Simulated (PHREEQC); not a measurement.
PHREEQC input (ion-association model, phreeqc.dat):

```
SOLUTION 1
  temp 25
  units mg/kgw
  pH 3.09
  pe 8
  Na 319
  K 19.3
  Ca 779
  Mg 70
  Cl 637
  S(6) 2080 as SO4
  Pb 40
  Ba 2.75
END
```

Output (species under 1e-08 mol/kgw left out):

```
Initial solution 1.

-----------------------------Solution composition------------------------------

	Elements           Molality       Moles

	Ba                2.002e-05   2.002e-05
	Ca                1.944e-02   1.944e-02
	Cl                1.797e-02   1.797e-02
	K                 4.936e-04   4.936e-04
	Mg                2.879e-03   2.879e-03
	Na                1.388e-02   1.388e-02
	Pb                1.931e-04   1.931e-04
	S(6)              2.165e-02   2.165e-02

----------------------------Description of solution----------------------------

                                       pH  =   3.090
                                       pe  =   8.000
    Specific Conductance (µS/cm,  25°C)  = 5010
                        Density (g/cm³)  =   1.00065
                               Volume (L)  =   1.00329
                        Activity of water  =   0.999
                 Ionic strength (mol/kgw)  =   7.584e-02
                       Mass of water (kg)  =   1.000e+00
                 Total alkalinity (eq/kg)  =  -1.568e-03
                       Temperature (°C)  =  25.00
                  Electrical balance (eq)  =  -2.775e-04
 Percent error, 100*(Cat-|An|)/(Cat+|An|)  =  -0.30
                               Iterations  =   6
                                  Total H  = 1.110140e+02
                                  Total O  = 5.559283e+01

----------------------------Distribution of species----------------------------

                                               Log       Log       Log    mole V
   Species          Molality    Activity  Molality  Activity     Gamma  cm³/mol

   H+              9.715e-04   8.128e-04    -3.013    -3.090    -0.077      0.00
   H2O             5.551e+01   9.988e-01     1.744    -0.001     0.000     18.07
Ba            2.002e-05
   BaSO4           1.049e-05   1.068e-05    -4.979    -4.972     0.008     (0)
   Ba+2            9.530e-06   3.786e-06    -5.021    -5.422    -0.401    -12.08
Ca            1.944e-02
   Ca+2            1.371e-02   5.788e-03    -1.863    -2.237    -0.374    -17.51
   CaSO4           5.692e-03   5.792e-03    -2.245    -2.237     0.008      7.50
   CaHSO4+         3.883e-05   3.095e-05    -4.411    -4.509    -0.099     (0)
Cl            1.797e-02
   Cl-             1.795e-02   1.411e-02    -1.746    -1.850    -0.104     18.30
   PbCl+           2.082e-05   1.659e-05    -4.682    -4.780    -0.099      8.09
   PbCl2           3.646e-07   3.710e-07    -6.438    -6.431     0.008     34.97
K             4.936e-04
   K+              4.753e-04   3.727e-04    -3.323    -3.429    -0.106      9.21
   KSO4-           1.831e-05   1.474e-05    -4.737    -4.832    -0.094     34.33
Mg            2.879e-03
   Mg+2            1.839e-03   8.026e-04    -2.735    -3.095    -0.360    -21.21
   MgSO4           1.041e-03   1.059e-03    -2.983    -2.975     0.008      5.84
Na            1.388e-02
   Na+             1.350e-02   1.081e-02    -1.870    -1.966    -0.096     -1.14
   NaSO4-          3.789e-04   3.049e-04    -3.421    -3.516    -0.094     15.93
Pb            1.931e-04
   PbSO4           9.185e-05   9.346e-05    -4.037    -4.029     0.008     (0)
   Pb+2            7.319e-05   2.954e-05    -4.136    -4.530    -0.394    -14.92
   PbCl+           2.082e-05   1.659e-05    -4.682    -4.780    -0.099      8.09
   Pb(SO4)2-2      6.840e-06   2.760e-06    -5.165    -5.559    -0.394     (0)
   PbCl2           3.646e-07   3.710e-07    -6.438    -6.431     0.008     34.97
S(6)          2.165e-02
   SO4-2           1.381e-02   5.627e-03    -1.860    -2.250    -0.390     15.43
   CaSO4           5.692e-03   5.792e-03    -2.245    -2.237     0.008      7.50
   MgSO4           1.041e-03   1.059e-03    -2.983    -2.975     0.008      5.84
   HSO4-           5.580e-04   4.447e-04    -3.253    -3.352    -0.099     40.50
   NaSO4-          3.789e-04   3.049e-04    -3.421    -3.516    -0.094     15.93
   PbSO4           9.185e-05   9.346e-05    -4.037    -4.029     0.008     (0)
   CaHSO4+         3.883e-05   3.095e-05    -4.411    -4.509    -0.099     (0)
   KSO4-           1.831e-05   1.474e-05    -4.737    -4.832    -0.094     34.33
   BaSO4           1.049e-05   1.068e-05    -4.979    -4.972     0.008     (0)
   Pb(SO4)2-2      6.840e-06   2.760e-06    -5.165    -5.559    -0.394     (0)

------------------------------Saturation indices-------------------------------

  Phase               SI** log IAP   log K(298 K,   1 atm)

  Anglesite         1.01     -6.78   -7.79  PbSO4
  Barite            2.17     -7.67   -9.84  BaSO4
  Gypsum            0.09     -4.49   -4.58  CaSO4:2H2O
  H2(g)           -22.23    -25.33   -3.10  H2
  H2O(g)           -1.50     -0.00    1.50  H2O
  Halite           -5.39     -3.82    1.57  NaCl
  O2(g)           -38.83    -41.72   -2.89  O2
  Pb(OH)2          -6.50      1.65    8.15  Pb(OH)2
  Sylvite          -6.18     -5.28    0.90  KCl

**For a gas, SI = log10(fugacity). Fugacity = pressure * phi / 1 atm.
  For ideal gases, phi = 1.
```

No solid was allowed to form. The solution is supersaturated, for example in Barite, Anglesite, so a real one may precipitate; this is no full list. Species that the database lacks are ignored. Rows of some solids may be left out of the saturation table.
